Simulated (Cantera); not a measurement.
Source: NASA polynomial tables (part measured, part estimated), evaluated in Cantera. Values are per mole of reaction as written; species without (g) are pure solids or liquids, kept so even where they would boil at 1 bar.

Question: Between 300 and 1323 K, where is each reaction favourable under standard conditions?
- 2 H(g) + PbCl2(g) + F2(g) → PbF2 + 2 HCl(g)
- 2 HF(g) + PbCl2 → 2 HCl(g) + F2(g) + Pb

Answer: 
- 2 H(g) + PbCl2(g) + F2(g) → PbF2 + 2 HCl(g): ΔG° is -1045 kJ at 300 K and -796 kJ at 1323 K; it stays negative (K > 1). ΔH° is -1082 kJ and ΔS° -216 J/K at 1323 K.
- 2 HF(g) + PbCl2 → 2 HCl(g) + F2(g) + Pb: ΔG° is 673 kJ at 300 K and 543 kJ at 1323 K; it stays positive (K < 1). ΔH° is 670 kJ and ΔS° 96 J/K at 1323 K.
